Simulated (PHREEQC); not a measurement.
PHREEQC input (ion-association model, phreeqc.dat):

```
SOLUTION 1
  temp 25
  units mmol/kgw
  pH 7 charge
  Br 9.2
  Mg 4.6
  C(4) 1 CO2(g) 0
END
```

Output (species under 1e-08 mol/kgw left out):

```
Initial solution 1.

-----------------------------Solution composition------------------------------

	Elements           Molality       Moles

	Br                9.200e-03   9.200e-03
	C(4)              3.391e-02   3.391e-02  Equilibrium with CO2(g)
	Mg                4.600e-03   4.600e-03

----------------------------Description of solution----------------------------

                                       pH  =   3.901      Charge balance
                                       pe  =   4.000
    Specific Conductance (µS/cm,  25°C)  = 1103
                        Density (g/cm³)  =   0.99809
                               Volume (L)  =   1.00426
                        Activity of water  =   0.999
                 Ionic strength (mol/kgw)  =   1.393e-02
                       Mass of water (kg)  =   1.000e+00
                 Total alkalinity (eq/kg)  =  -5.424e-17
                       Total CO2 (mol/kg)  =   3.391e-02
                       Temperature (°C)  =  25.00
                  Electrical balance (eq)  =   2.166e-17
 Percent error, 100*(Cat-|An|)/(Cat+|An|)  =   0.00
                               Iterations  =   5
                                  Total H  = 1.110127e+02
                                  Total O  = 5.557418e+01

----------------------------Distribution of species----------------------------

                                               Log       Log       Log    mole V
   Species          Molality    Activity  Molality  Activity     Gamma  cm³/mol

   H+              1.390e-04   1.255e-04    -3.857    -3.901    -0.045      0.00
   H2O             5.551e+01   9.992e-01     1.744    -0.000     0.000     18.07
Br            9.200e-03
   Br-             9.200e-03   8.126e-03    -2.036    -2.090    -0.054     24.64
C(4)          3.391e-02
   CO2             3.373e-02   3.384e-02    -1.472    -1.471     0.001     34.43
   HCO3-           1.344e-04   1.199e-04    -3.872    -3.921    -0.050     24.79
   (CO2)2          2.095e-05   2.102e-05    -4.679    -4.677     0.001     68.87
   MgHCO3+         4.631e-06   4.107e-06    -5.334    -5.386    -0.052      5.54
Mg            4.600e-03
   Mg+2            4.595e-03   2.928e-03    -2.338    -2.533    -0.196    -21.56
   MgHCO3+         4.631e-06   4.107e-06    -5.334    -5.386    -0.052      5.54

------------------------------Saturation indices-------------------------------

  Phase               SI** log IAP   log K(298 K,   1 atm)

  CO2(g)           -0.00     -1.47   -1.47  CO2	 Pressure   1.0 atm, phi 0.994
  H2(g)           -15.85    -18.95   -3.10  H2
  H2O(g)           -1.50     -0.00    1.50  H2O
  O2(g)           -51.58    -54.47   -2.89  O2

**For a gas, SI = log10(fugacity). Fugacity = pressure * phi / 1 atm.
  For ideal gases, phi = 1.
```

Precipitation was switched off in this run. Rows of some solids may be left out of the saturation table. The pe isn't typed and stays at its default of 4, so the indices of metals, sulfur and redox gases mean little.
